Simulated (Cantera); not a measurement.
An isothermal, constant-pressure homogeneous reactor starts with C2H6 : O2 : N2 : H2 = 0.013 : 0.024 : 1 : 0.011 (molar parts), equivalence ratio 2.1, at 1450 K and 1.01 bar.

Computed with Cantera and GRI-Mech 3.0 (53 species, 325 reactions). The temperature is held fixed by assumption; the heat of reaction is taken as removed at once.

### Question
Predict: x(C2H6) at 50.0 s; x(NO) at 50.0 s; x(H2) at 50.0 s.

### Answer
| Property | Value |
|---|---|
| x(C2H6) at 50.0 s | 5.77e-8 (gas-phase equilibrium <1e-12) |
| x(NO) at 50.0 s | 4.86e-9 (gas-phase equilibrium 1.13e-9) |
| x(H2) at 50.0 s | 0.0257 (gas-phase equilibrium 0.0304) |
